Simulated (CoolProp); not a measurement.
A simple Rankine cycle with 1-butene: condensing at 319.15 K, boiler at 3.44 MPa, turbine inlet 425.1 K, turbine efficiency 0.9, pump efficiency 0.8, no recuperator. Each further row changes one setting.

Model: reference Helmholtz-energy equation of state, Lemmon 2005, in CoolProp. It is a short technical equation, of lower accuracy than the large ones.

```
case                             thermal efficiency (%)  net work (kJ/kg)  heat in (kJ/kg)  turbine exit temperature (K)  volume ratio over the turbine
-------------------------------  ----------------------  ----------------  ---------------  ----------------------------  -----------------------------
as stated                                          14.8              67.4              455                         347.5                           7.77
turbine inlet 445.1 K                              15.0              76.9              513                         373.4                           7.14
condensing temperature 311.15 K                    16.1              76.1              474                         340.7                           9.59
boiler pressure 2.41 MPa                           12.8              63.3              493                         370.0                           4.75
turbine efficiency 0.8                             13.0              59.2              455                         351.9                           7.91
```
